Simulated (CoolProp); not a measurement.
The fluid at 418.9 K and 0.341 MPa is throttled through a valve to 0.142 MPa with no heat exchange. The same conditions are run with several fluids, on thermodynamics alone (safety and materials aside).

The numbers come from the reference Helmholtz-energy equation of state of each fluid (CH3F (R41): Lemmon 2006; tetrahydrofuran: Fiedler 2023; diethyl ether: Thol 2014; n-butane: Bücker 2006; cyclopentane: Gedanitz 2015) in CoolProp.

Rank CH3F (R41), tetrahydrofuran, diethyl ether, n-butane, cyclopentane by temperature change (K), highest first.

CH3F (R41) (-1.4), n-butane (-1.7), diethyl ether (-2.3), cyclopentane (-2.7), tetrahydrofuran (-2.9)

```tsv
fluid	final density (kg/m³)
CH3F (R41)	1.40
tetrahydrofuran	3.02
diethyl ether	3.10
n-butane	2.41
cyclopentane	2.94
```
